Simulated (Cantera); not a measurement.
**Adiabatic ignition**

An adiabatic, constant-volume homogeneous reactor starts with C2H4 : O2 : N2 = 1 : 5.17 : 19.4 (molar parts), at 950 K and 2700000 Pa.

Detailed kinetics in Cantera: GRI-Mech 3.0 (53 species, 325 reactions). GRI-Mech 3.0 was tuned for natural gas; its chemistry of ethylene as a main component is partial and can be far from experiment. The pressure lies above the range GRI-Mech 3.0 was tuned for (to about 10 atm). Below about 1000 K GRI-Mech 3.0 lacks low-temperature oxidation paths.

```csv
t (s),T (K),P (bar),x C2H4,x O2,x HCN,x H2,x HCO
8.00e-6,950,27.0,0.0391,0.202,<1e-12,<1e-12,<1e-12
2.34e-5,950,27.0,0.0391,0.202,<1e-12,1.48e-12,<1e-12
6.82e-5,950,27.0,0.0391,0.202,<1e-12,4.32e-12,<1e-12
0.000199,950,27.0,0.0391,0.202,<1e-12,1.26e-11,<1e-12
0.000582,950,27.0,0.0391,0.202,<1e-12,3.68e-11,<1e-12
0.00170,950,27.0,0.0391,0.202,<1e-12,1.08e-10,<1e-12
0.00497,950,27.0,0.0391,0.202,<1e-12,3.14e-10,<1e-12
0.0145,950,27.0,0.0391,0.202,<1e-12,9.18e-10,<1e-12
0.0424,2579,73.5,<1e-12,0.0764,1.44e-11,0.000277,1.15e-9
0.124,2579,73.5,<1e-12,0.0764,1.44e-11,0.000277,1.15e-9
0.361,2579,73.5,<1e-12,0.0764,1.44e-11,0.000277,1.15e-9
1.06,2579,73.5,<1e-12,0.0764,1.44e-11,0.000277,1.15e-9
3.08,2579,73.5,<1e-12,0.0764,1.44e-11,0.000277,1.15e-9
9.00,2579,73.5,<1e-12,0.0764,1.44e-11,0.000277,1.15e-9
```
x: mole fraction; the columns are a selection and need not sum to one.

```
Property                                                               Value
---------------------------------  -----------------------------------------
time of steepest temperature rise                                    29.1 ms
temperature at 9.00 s                                                 2579 K
equilibrium temperature                                               2579 K
x(C2H4) at 9.00 s                      <1e-12 (gas-phase equilibrium <1e-12)
x(O2) at 9.00 s                        0.0764 (gas-phase equilibrium 0.0764)
x(HCN) at 9.00 s                   1.44e-11 (gas-phase equilibrium 1.44e-11)
```
